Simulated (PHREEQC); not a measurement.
0.065 g of hydrous ferric oxide (600 m²/g; 0.2 weak and 0.005 strong sites per Fe, Dzombak-Morel constants, diffuse double layer) in 1 kg of water with 0.3 mol/kgw of an inert sodium salt and 8.8e-06 mol/kgw CaCl2, at 25 °C; the pH is set by adding NaOH or the inert anion's acid. Oxygen alone is held at its pressure in air (log pO2 = -0.68). No CO2 enters from the air. Nothing may precipitate in this run.

Base run: PHREEQC, ion-association model, wateq4f.dat. Each further column changes one thing. The table gives surface charge σ (C/m²).

```json
[
 {"pH": "3", "base": "0.368", "background salt from 0.3 to 0.03 mol/kgw": "0.350", "oxide from 0.065 to 0.33 g/kgw": "0.368", "0.00028 mol/kgw CdCl2 added": "0.368"},
 {"pH": "3.5", "base": "0.363", "background salt from 0.3 to 0.03 mol/kgw": "0.319", "oxide from 0.065 to 0.33 g/kgw": "0.363", "0.00028 mol/kgw CdCl2 added": "0.363"},
 {"pH": "4.5", "base": "0.318", "background salt from 0.3 to 0.03 mol/kgw": "0.213", "oxide from 0.065 to 0.33 g/kgw": "0.318", "0.00028 mol/kgw CdCl2 added": "0.318"},
 {"pH": "5", "base": "0.269", "background salt from 0.3 to 0.03 mol/kgw": "[?]", "oxide from 0.065 to 0.33 g/kgw": "0.269", "0.00028 mol/kgw CdCl2 added": "0.269"},
 {"pH": "6", "base": "0.154", "background salt from 0.3 to 0.03 mol/kgw": "0.075", "oxide from 0.065 to 0.33 g/kgw": "0.154", "0.00028 mol/kgw CdCl2 added": "0.156"},
 {"pH": "6.5", "base": "0.106", "background salt from 0.3 to 0.03 mol/kgw": "0.047", "oxide from 0.065 to 0.33 g/kgw": "0.106", "0.00028 mol/kgw CdCl2 added": "[?]"},
 {"pH": "7.5", "base": "0.034", "background salt from 0.3 to 0.03 mol/kgw": "0.014", "oxide from 0.065 to 0.33 g/kgw": "0.034", "0.00028 mol/kgw CdCl2 added": "0.068"},
 {"pH": "8", "base": "0.006", "background salt from 0.3 to 0.03 mol/kgw": "0.003", "oxide from 0.065 to 0.33 g/kgw": "0.006", "0.00028 mol/kgw CdCl2 added": "0.068"},
 {"pH": "9", "base": "-0.047", "background salt from 0.3 to 0.03 mol/kgw": "[?]", "oxide from 0.065 to 0.33 g/kgw": "-0.049", "0.00028 mol/kgw CdCl2 added": "0.068"},
 {"pH": "9.5", "base": "-0.078", "background salt from 0.3 to 0.03 mol/kgw": "-0.033", "oxide from 0.065 to 0.33 g/kgw": "-0.084", "0.00028 mol/kgw CdCl2 added": "0.066"},
 {"pH": "10.5", "base": "-0.166", "background salt from 0.3 to 0.03 mol/kgw": "-0.083", "oxide from 0.065 to 0.33 g/kgw": "-0.181", "0.00028 mol/kgw CdCl2 added": "0.046"},
 {"pH": "11", "base": "-0.219", "background salt from 0.3 to 0.03 mol/kgw": "-0.122", "oxide from 0.065 to 0.33 g/kgw": "-0.239", "0.00028 mol/kgw CdCl2 added": "[?]"}
]
```

Problem. Fill in the missing entries.

Solution. 
- 5, background salt from 0.3 to 0.03 mol/kgw: 0.157
- 6.5, 0.00028 mol/kgw CdCl2 added: 0.110
- 9, background salt from 0.3 to 0.03 mol/kgw: -0.018
- 11, 0.00028 mol/kgw CdCl2 added: 0.020

The oxide is taken as insoluble; below pH 4 it would dissolve. In at least one series the solution becomes supersaturated in solids that the run did not let form, among them Cd(OH)2.
